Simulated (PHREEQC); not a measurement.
PHREEQC input (ion-association model, phreeqc.dat):

```
SOLUTION 1
  temp 25
  units mol/kgw
  pH 7 charge
  S(6) 3.8e-05
  Mn(2) 1.5e-05
  Cl 0.00014
  Na 4.6e-05
END
```

Output (species under 1e-12 mol/kgw left out):

```
Initial solution 1.

-----------------------------Solution composition------------------------------

	Elements           Molality       Moles

	Cl                1.400e-04   1.400e-04
	Mn(2)             1.500e-05   1.500e-05
	Na                4.600e-05   4.600e-05
	S(6)              3.800e-05   3.800e-05

----------------------------Description of solution----------------------------

                                       pH  =   3.863      Charge balance
                                       pe  =   4.000
    Specific Conductance (µS/cm,  25°C)  = 68
                        Density (g/cm³)  =   0.99705
                               Volume (L)  =   1.00297
                        Activity of water  =   1.000
                 Ionic strength (mol/kgw)  =   2.677e-04
                       Mass of water (kg)  =   1.000e+00
                 Total alkalinity (eq/kg)  =  -1.400e-04
                       Temperature (°C)  =  25.00
                  Electrical balance (eq)  =   3.330e-15
 Percent error, 100*(Cat-|An|)/(Cat+|An|)  =   0.00
                               Iterations  =   8
                                  Total H  = 1.110126e+02
                                  Total O  = 5.550637e+01

----------------------------Distribution of species----------------------------

                                               Log       Log       Log    mole V
   Species          Molality    Activity  Molality  Activity     Gamma  cm³/mol

   H+              1.395e-04   1.370e-04    -3.855    -3.863    -0.008      0.00
   OH-             7.529e-11   7.388e-11   -10.123   -10.131    -0.008     -4.12
   H2O             5.551e+01   1.000e+00     1.744    -0.000     0.000     18.07
Cl            1.400e-04
   Cl-             1.400e-04   1.374e-04    -3.854    -3.862    -0.008     18.06
   MnCl+           7.890e-09   7.744e-09    -8.103    -8.111    -0.008     -3.10
Mn(2)         1.500e-05
   Mn+2            1.491e-05   1.384e-05    -4.827    -4.859    -0.032    -21.52
   MnSO4           8.546e-08   8.547e-08    -7.068    -7.068     0.000     22.54
   MnCl+           7.890e-09   7.744e-09    -8.103    -8.111    -0.008     -3.10
   MnOH+           2.645e-12   2.596e-12   -11.578   -11.586    -0.008     (0)
Na            4.600e-05
   Na+             4.599e-05   4.514e-05    -4.337    -4.345    -0.008     -1.50
   NaSO4-          8.006e-09   7.858e-09    -8.097    -8.105    -0.008     13.61
S(6)          3.800e-05
   SO4-2           3.744e-05   3.473e-05    -4.427    -4.459    -0.033     14.45
   HSO4-           4.714e-07   4.626e-07    -6.327    -6.335    -0.008     40.26
   MnSO4           8.546e-08   8.547e-08    -7.068    -7.068     0.000     22.54
   NaSO4-          8.006e-09   7.858e-09    -8.097    -8.105    -0.008     13.61

------------------------------Saturation indices-------------------------------

  Phase               SI** log IAP   log K(298 K,   1 atm)

  H2(g)           -15.78    -18.88   -3.10  H2
  H2O(g)           -1.50     -0.00    1.50  H2O
  Halite           -9.78     -8.21    1.57  NaCl
  Hausmannite     -36.70     24.33   61.03  Mn3O4
  Manganite       -14.61     10.73   25.34  MnOOH
  O2(g)           -51.73    -54.63   -2.89  O2
  Pyrochroite     -12.33      2.87   15.20  Mn(OH)2
  Pyrolusite      -22.79     18.59   41.38  MnO2:H2O

**For a gas, SI = log10(fugacity). Fugacity = pressure * phi / 1 atm.
  For ideal gases, phi = 1.
```

This is a speciation only: nothing precipitates in the calculation. Complexes and solids missing from the database can't appear. Rows of some solids may be left out of the saturation table. The pe isn't typed and stays at its default of 4, so the indices of metals, sulfur and redox gases mean little.
